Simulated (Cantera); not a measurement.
## Adiabatic ignition

An adiabatic, constant-volume homogeneous reactor starts with CH4 : C2H6 : O2 : N2 = 1 : 0.031 : 1.92 : 7.21 (molar parts), equivalence ratio 1.1, at 1075 K and 1.50 bar.

Computed with Cantera and GRI-Mech 3.0 (53 species, 325 reactions).

```json
[
 {"t (s)": "3.00e-6", "T (K)": "1075", "P (bar)": "1.50", "x CH4": "0.0984", "x C2H6": "0.00305", "x O2": "0.189", "x CH2O": "<1e-12", "x H2O": "<1e-12", "x H2O2": "<1e-12", "x HO2": "2.73e-10"},
 {"t (s)": "8.02e-6", "T (K)": "1075", "P (bar)": "1.50", "x CH4": "0.0984", "x C2H6": "0.00305", "x O2": "0.189", "x CH2O": "4.18e-12", "x H2O": "4.66e-12", "x H2O2": "<1e-12", "x HO2": "7.31e-10"},
 {"t (s)": "2.14e-5", "T (K)": "1075", "P (bar)": "1.50", "x CH4": "0.0984", "x C2H6": "0.00305", "x O2": "0.189", "x CH2O": "3.01e-11", "x H2O": "3.29e-11", "x H2O2": "5.51e-12", "x HO2": "1.97e-9"},
 {"t (s)": "5.73e-5", "T (K)": "1075", "P (bar)": "1.50", "x CH4": "0.0984", "x C2H6": "0.00305", "x O2": "0.189", "x CH2O": "2.15e-10", "x H2O": "2.33e-10", "x H2O2": "3.94e-11", "x HO2": "5.35e-9"},
 {"t (s)": "0.000153", "T (K)": "1075", "P (bar)": "1.50", "x CH4": "0.0984", "x C2H6": "0.00305", "x O2": "0.189", "x CH2O": "1.54e-9", "x H2O": "1.68e-9", "x H2O2": "2.84e-10", "x HO2": "1.50e-8"},
 {"t (s)": "0.000410", "T (K)": "1075", "P (bar)": "1.50", "x CH4": "0.0984", "x C2H6": "0.00305", "x O2": "0.189", "x CH2O": "1.10e-8", "x H2O": "1.23e-8", "x H2O2": "2.04e-9", "x HO2": "4.43e-8"},
 {"t (s)": "0.00110", "T (K)": "1075", "P (bar)": "1.50", "x CH4": "0.0984", "x C2H6": "0.00305", "x O2": "0.189", "x CH2O": "8.08e-8", "x H2O": "9.70e-8", "x H2O2": "1.46e-8", "x HO2": "1.44e-7"},
 {"t (s)": "0.00293", "T (K)": "1075", "P (bar)": "1.50", "x CH4": "0.0984", "x C2H6": "0.00305", "x O2": "0.189", "x CH2O": "7.11e-7", "x H2O": "9.71e-7", "x H2O2": "9.74e-8", "x HO2": "5.11e-7"},
 {"t (s)": "0.00783", "T (K)": "1075", "P (bar)": "1.50", "x CH4": "0.0984", "x C2H6": "0.00305", "x O2": "0.189", "x CH2O": "1.07e-5", "x H2O": "1.56e-5", "x H2O2": "5.01e-7", "x HO2": "1.57e-6"},
 {"t (s)": "0.0209", "T (K)": "1076", "P (bar)": "1.50", "x CH4": "0.0983", "x C2H6": "0.00303", "x O2": "0.189", "x CH2O": "9.13e-5", "x H2O": "0.000142", "x H2O2": "1.08e-6", "x HO2": "2.53e-6"},
 {"t (s)": "0.0560", "T (K)": "1085", "P (bar)": "1.51", "x CH4": "0.0970", "x C2H6": "0.00294", "x O2": "0.188", "x CH2O": "0.000688", "x H2O": "0.00138", "x H2O2": "6.30e-6", "x HO2": "8.22e-6"},
 {"t (s)": "0.150", "T (K)": "2844", "P (bar)": "4.16", "x CH4": "<1e-12", "x C2H6": "<1e-12", "x O2": "0.00943", "x CH2O": "1.72e-9", "x H2O": "0.164", "x H2O2": "4.39e-7", "x HO2": "5.60e-6"},
 {"t (s)": "0.400", "T (K)": "2844", "P (bar)": "4.16", "x CH4": "<1e-12", "x C2H6": "<1e-12", "x O2": "0.00943", "x CH2O": "1.72e-9", "x H2O": "0.164", "x H2O2": "4.39e-7", "x HO2": "5.60e-6"}
]
```
x: mole fraction; the columns are a selection and need not sum to one.

| Quantity | Result |
|---|---|
| time of steepest temperature rise | 75.3 ms |
| temperature at 0.400 s | 2844 K |
| equilibrium temperature | 2844 K |
| x(CH4) at 0.400 s | <1e-12 (gas-phase equilibrium <1e-12) |
| x(C2H6) at 0.400 s | <1e-12 (gas-phase equilibrium <1e-12) |
| x(O2) at 0.400 s | 0.00943 (gas-phase equilibrium 0.00943) |
